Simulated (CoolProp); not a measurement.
The fluid at 376.29 K and 3.45 MPa flows at 0.1 m/s in a round tube of 25 mm bore and 1.5 µm roughness, fully developed (64/Re and Nu = 3.66 if laminar; Colebrook and Gnielinski if turbulent). The same conditions are run with several fluids, on thermodynamics alone (safety and materials aside).

Model: reference Helmholtz-energy equation of state of each fluid (C3F8 (R218): Lemmon 2006; C2F6 (R116): Lemmon 2006; R1234yf: Lemmon 2022; normal hydrogen: Leachman 2009), in CoolProp.

```json
[
 {"fluid": "C3F8 (R218)", "Reynolds number": "37400", "Darcy friction factor": "0.0225", "pressure drop (Pa/m)": "1.63", "heat-transfer coefficient (W/(m² K))": "127", "mass flow (kg/h)": "64.1"},
 {"fluid": "C2F6 (R116)", "Reynolds number": "21400", "Darcy friction factor": "0.0256", "pressure drop (Pa/m)": "0.923", "heat-transfer coefficient (W/(m² K))": "57.0", "mass flow (kg/h)": "?"},
 {"fluid": "R1234yf", "Reynolds number": "?", "Darcy friction factor": "?", "pressure drop (Pa/m)": "1.16", "heat-transfer coefficient (W/(m² K))": "130", "mass flow (kg/h)": "43.1"},
 {"fluid": "normal hydrogen", "Reynolds number": "522", "Darcy friction factor": "?", "pressure drop (Pa/m)": "?", "heat-transfer coefficient (W/(m² K))": "32.9", "mass flow (kg/h)": "?"}
]
```

Task: Fill in the missing entries.

Result: 
- C2F6 (R116), mass flow (kg/h): 31.9
- R1234yf, Reynolds number: 29500
- R1234yf, Darcy friction factor: 0.0237
- normal hydrogen, Darcy friction factor: 0.123
- normal hydrogen, pressure drop (Pa/m): 0.0536
- normal hydrogen, mass flow (kg/h): 0.386

Transport values come from each fluid's own correlations; those of C3F8 (R218), C2F6 (R116), R1234yf are estimates that may be off by 10 % or more.
